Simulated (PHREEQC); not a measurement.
PHREEQC input (ion-association model, wateq4f.dat):

```
SOLUTION_MASTER_SPECIES
  An  An-  0  An  62.0  # stands for a non-complexing anion
SOLUTION_SPECIES
  An- = An-
    -log_k 0
    -gamma 3.0 0
  PO4-3 + 3H+ = H3PO4  # constants of phreeqc.dat
    -log_k 21.721
    -delta_h -10.1 kJ
PHASES
  Fix_H+
    H+ = H+
    -log_k 0
SOLUTION 1
  temp 25
  units mmol/kgw
  pH 7 charge
  P 0.039
  Na 5.039
  Cl 0.0092
  Cd 0.0046
  An 5
END
SELECTED_OUTPUT 1
  -reset false
  -pH true
  -pe true
  -ionic_strength true
  -water true
  -totals Cd Cl Na P
  -molalities Hfo_wOH Hfo_wOH2+ Hfo_wO- Hfo_sOH Hfo_sOH2+ Hfo_sO- Hfo_sOCd+ Hfo_wOCd+ Hfo_wH2PO4 Hfo_wHPO4-
    Hfo_wPO4-2
  -saturation_indices Cd(OH)2 Cd3(PO4)2 CdOHCl Halite
USER_PUNCH 1
  -headings sigma psi
  10 PUNCH EDL("sigma", "Hfo"), EDL("psi", "Hfo")
PRINT
  -reset false
USE solution 1
SURFACE 1
  Hfo_wOH 6.06742e-05 600 0.027
  Hfo_sOH 1.51685e-06
EQUILIBRIUM_PHASES 1
  Fix_H+ -4 HAn 10
    -force_equality true
  O2(g) -0.68 10
END
# ... the last block is repeated for the other 12 points of pH, with NaOH or the acid as the point needs
```

Selected output (columns that matter, 13 of 13 rows; pH added in front):

```
pH	mu	Cd	Na	P	m_Hfo_wOH	m_Hfo_wOH2+	m_Hfo_wO-	m_Hfo_sOH	m_Hfo_sOH2+	si_Cd(OH)2	si_CdOHCl	si_Halite	sigma	psi
4	0.0051628	4.5999e-06	0.005039	6.0021e-07	7.0612e-07	2.1568e-05	5.2961e-10	4.8083e-08	1.4687e-06	-11.121	-10.061	-8.9829	0.033148	0.10678
4.5	0.0050884	4.5992e-06	0.005039	1.2131e-06	9.4348e-07	2.1943e-05	9.2933e-10	6.2498e-08	1.4535e-06	-10.12	-9.5603	-8.9824	0.020733	0.084205
5	0.0050646	4.5926e-06	0.005039	2.3378e-06	1.288e-06	2.2722e-05	1.6727e-09	8.0974e-08	1.4285e-06	-9.1208	-9.0606	-8.9823	0.012623	0.061728
5.5	0.0050567	4.5316e-06	0.005039	4.0148e-06	1.8664e-06	2.3819e-05	3.3505e-09	1.0528e-07	1.3435e-06	-8.1265	-8.5663	-8.9822	0.0072713	0.040468
6	0.0050532	4.1504e-06	0.005039	6.1236e-06	2.8765e-06	2.4909e-05	7.6099e-09	1.1096e-07	9.6084e-07	-7.1647	-8.1044	-8.9822	0.0034784	0.020853
6.5	0.0050513	3.4034e-06	0.005039	8.6331e-06	4.6857e-06	2.5562e-05	1.9677e-08	5.5839e-08	3.0462e-07	-6.2509	-7.6906	-8.9822	0.00051086	0.0031461
7	0.0050525	2.8157e-06	0.005039	1.1909e-05	8.062e-06	2.5133e-05	5.9243e-08	1.4876e-08	4.6376e-08	-5.3334	-7.2731	-8.9822	-0.0019747	-0.012056
7.5	0.0050549	1.5232e-06	0.005039	1.6556e-05	1.417e-05	2.228e-05	2.0645e-07	5.6358e-09	8.8616e-09	-4.6009	-7.0405	-8.9822	-0.0040483	-0.02405
8	0.0050737	3.4406e-07	0.0050533	2.2664e-05	2.355e-05	1.7306e-05	7.3418e-07	5.3839e-09	3.9563e-09	-4.2492	-7.1889	-8.981	-0.0059591	-0.034085
8.5	0.0050981	5.7665e-08	0.005071	2.9131e-05	3.3917e-05	1.1576e-05	2.2766e-06	7.0196e-09	2.3958e-09	-4.0315	-7.4712	-8.9796	-0.0080739	-0.043961
9	0.005123	1.037e-08	0.0050903	3.4468e-05	4.0675e-05	6.8532e-06	5.5304e-06	8.2814e-09	1.3953e-09	-3.797	-7.7368	-8.9781	-0.010914	-0.055404
9.5	0.0051574	1.8933e-09	0.0051216	3.776e-05	4.2507e-05	4.3766e-06	9.4576e-06	8.6254e-09	8.881e-10	-3.601	-8.0409	-8.9757	-0.016184	-0.072329
10	0.0052362	3.9645e-10	0.0051997	3.8801e-05	4.1988e-05	3.3551e-06	1.2038e-05	8.5143e-09	6.8034e-10	-3.4853	-8.4254	-8.9696	-0.02651	-0.095394
```

Species that the database lacks are ignored. H3PO4, which wateq4f.dat lacks, is added to it with the constant of phreeqc.dat. The database has no phosphate complexes of Cd.
